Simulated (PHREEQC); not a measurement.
PHREEQC input (ion-association model, phreeqc.dat):

```
SOLUTION 1
  temp 20
  units mmol/kgw
  pH 7 charge
  N(5) 2.5
  S(6) 2.6
  Cu(2) 2.6
END
```

Output (species under 1e-12 mol/kgw left out):

```
Initial solution 1.

-----------------------------Solution composition------------------------------

	Elements           Molality       Moles

	Cu(2)             2.600e-03   2.600e-03
	N(5)              2.500e-03   2.500e-03
	S(6)              2.600e-03   2.600e-03

----------------------------Description of solution----------------------------

                                       pH  =   2.690      Charge balance
                                       pe  =   4.000
    Specific Conductance (µS/cm,  20°C)  = 1236
                        Density (g/cm³)  =   0.99872
                               Volume (L)  =   1.00186
                        Activity of water  =   1.000
                 Ionic strength (mol/kgw)  =   1.087e-02
                       Mass of water (kg)  =   1.000e+00
                 Total alkalinity (eq/kg)  =  -2.500e-03
                       Temperature (°C)  =  20.00
                  Electrical balance (eq)  =   2.941e-13
 Percent error, 100*(Cat-|An|)/(Cat+|An|)  =   0.00
                               Iterations  =   8
                                  Total H  = 1.110149e+02
                                  Total O  = 5.552412e+01

----------------------------Distribution of species----------------------------

                                               Log       Log       Log    mole V
   Species          Molality    Activity  Molality  Activity     Gamma  cm³/mol

   H+              2.243e-03   2.044e-03    -2.649    -2.690    -0.040      0.00
   OH-             3.733e-12   3.349e-12   -11.428   -11.475    -0.047     -4.25
   H2O             5.551e+01   9.998e-01     1.744    -0.000     0.000     18.05
Cu(2)         2.600e-03
   Cu+2            2.222e-03   1.485e-03    -2.653    -2.828    -0.175    -26.36
   CuSO4           3.784e-04   3.793e-04    -3.422    -3.421     0.001     12.42
   CuOH+           8.082e-09   7.263e-09    -8.092    -8.139    -0.046     (0)
   Cu2(OH)2+2      2.130e-11   1.393e-11   -10.672   -10.856    -0.184     (0)
   Cu(OH)2         7.405e-12   7.424e-12   -11.130   -11.129     0.001     (0)
N(5)          2.500e-03
   NO3-            2.500e-03   2.239e-03    -2.602    -2.650    -0.048     29.04
S(6)          2.600e-03
   SO4-2           1.964e-03   1.296e-03    -2.707    -2.887    -0.181     14.06
   CuSO4           3.784e-04   3.793e-04    -3.422    -3.421     0.001     12.42
   HSO4-           2.574e-04   2.314e-04    -3.589    -3.636    -0.046     39.97

------------------------------Saturation indices-------------------------------

  Phase               SI** log IAP   log K(293 K,   1 atm)

  H2(g)           -13.42    -16.51   -3.09  H2
  H2O(g)           -1.63     -0.00    1.63  H2O
  O2(g)           -58.15    -61.01   -2.85  O2

**For a gas, SI = log10(fugacity). Fugacity = pressure * phi / 1 atm.
  For ideal gases, phi = 1.
```

No solid was allowed to form. Rows of some solids may be left out of the saturation table. The pe isn't typed and stays at its default of 4, so the indices of metals, sulfur and redox gases mean little.
